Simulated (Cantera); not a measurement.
Charge: 1 mol SiH₄, a varied amount of NO, 22 mol H₂, at 6.10 mbar.

These are equilibrium values from Cantera (NASA tables, ideal gas, pure condensed phases), not measurements of a reactor. Candidate condensed phases: H₂O, Si, SiO₂, Si₂N₂O, Si₃N₄; 35 gas species. Mutual solubility and eutectic melting of coexisting phases are not modelled. The tables hold silica as quartz up to 1696 K and as liquid above; real silica turns to tridymite and cristobalite and melts near 1996 K. The numbers say what is thermodynamically allowed, not how fast it happens.

Stable condensed phases, one row left out:

```
T in °C \ n(NO) in mol
         0.54  0.9  1.2  1.6  1.9  2.3  2.6    3  3.3  3.7    4  4.4
   1825     A    A    A    A    A    A    A    A    A    A    A    A
   1725     B    A    A    A    A    A    A    A    A    A    A    A
   1625     B    B    A    A    A    A    C    C    C    C    C    C
   1525     B    B    A    C    C    C    C    C    C    C    C    C
   1425     B    B    C    C    C    C    C    C    C    C    C    C
   1325     D    E    C    C    C    C    C    C    C    C    C    C
   1225     D    F    F    F    C    C    C    C    C    C    C    C
   1125     D    F    F    F    F    C    C    C    C    C    C    C
    925     G    F    F    F    F    C    C    C    C    C    C    C
    825     G    F    F    F    F    C    C    C    C    C    C    C
    725     G    F    F    F    F    C    C    C    C    C    C    C
    625     G    F    F    F    F    C    C    C    C    C    C    C
```

A: gas only; B: Si; C: SiO₂; D: Si + Si₂N₂O; E: Si₂N₂O; F: SiO₂ + Si₂N₂O; G: Si + SiO₂ + Si₂N₂O.

Q: Give the row for 1025 °C.

A: 0.54: Si + SiO₂ + Si₂N₂O; 0.9: SiO₂ + Si₂N₂O; 1.2: SiO₂ + Si₂N₂O; 1.6: SiO₂ + Si₂N₂O; 1.9: SiO₂ + Si₂N₂O; 2.3: SiO₂; 2.6: SiO₂; 3: SiO₂; 3.3: SiO₂; 3.7: SiO₂; 4: SiO₂; 4.4: SiO₂.
